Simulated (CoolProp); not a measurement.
A single-stage vapour-compression cycle with the fluid: evaporating at 206.15 K (dew point), condensing at 258.15 K (bubble point), superheat 10 K, subcooling 5 K, compressor efficiency 0.6, no pressure losses. The same conditions are run with several fluids, on thermodynamics alone (safety and materials aside).

Computed with CoolProp (reference Helmholtz-energy equation of state of each fluid (R125: Lemmon 2005; CH2F2 (R32): Tillner-Roth 1997; R1123: Akasaka 2020; R143a: Lemmon and Jacobsen 2000; C2F6 (R116): Lemmon 2006)).

```csv
fluid,cooling COP,pressure ratio,discharge temperature (K),refrigerating effect (kJ/kg),volumetric capacity (kJ/m³)
R125,1.94,11.2,310.8,127,313
CH2F2 (R32),1.87,?,422.4,330,422
R1123,1.92,9.13,?,?,608
R143a,1.96,?,327.7,185,315
C2F6 (R116),1.69,6.86,285.7,68.9,993
```

Task: Some entries are withheld; supply them.

Result: 
- CH2F2 (R32), pressure ratio: 11.3
- R1123, discharge temperature (K): 335.0
- R1123, refrigerating effect (kJ/kg): 174
- R143a, pressure ratio: 10.6
